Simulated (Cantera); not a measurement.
A closed system holds: 1 mol CH3F, 0.64 mol Si, 0.19 mol H2, at 3300 K and 4.70 mbar.

Equilibrium computed with Cantera from the NASA thermochemical tables; the gas is ideal and each condensed phase is pure. Candidate condensed phases: C, C6H6, C7H8, C8H18, Si, SiC; 113 gas species. The tables' values for SiF, SiF2, SiF3 are old estimates; treat these amounts as uncertain. Rates play no part.

Base state: H 0.579, HF 0.116, Si 0.0958, F 0.0577, C 0.0447, C3 0.0360, SiF 0.0185, SiC2 0.0131 (mole fractions); condensed: gas only.

What changes in the equilibrium state with this change: temperature from 3300 K to 1398 K?


| species | before | after |
|---|---|---|
| H2 | 0.0118 | 0.859 |
| SiF4 | 1.65e-6 | 0.117 |
| HF | 0.116 | 0.0138 |
| H | 0.579 | 6.40e-5 |
| Si | 0.0958 | <1e-9 |
| F | 0.0577 | <1e-9 |
| C | 0.0447 | <1e-9 |
| C3 | 0.0360 | <1e-9 |
| SiC2 | 0.0131 | <1e-9 |
| C2 | 0.0125 | <1e-9 |
| SiF | 0.0185 | 3.94e-8 |
| CF | 0.00363 | <1e-9 |
| C2H | 0.00194 | <1e-9 |
| SiC | 0.000286 | <1e-9 |
| C(graphite), mol | 0 | 0.609 |
| SiC(s), mol | 0 | 0.391 |
The tables' values for SiF3, SiF2 are old estimates; treat these amounts as uncertain.
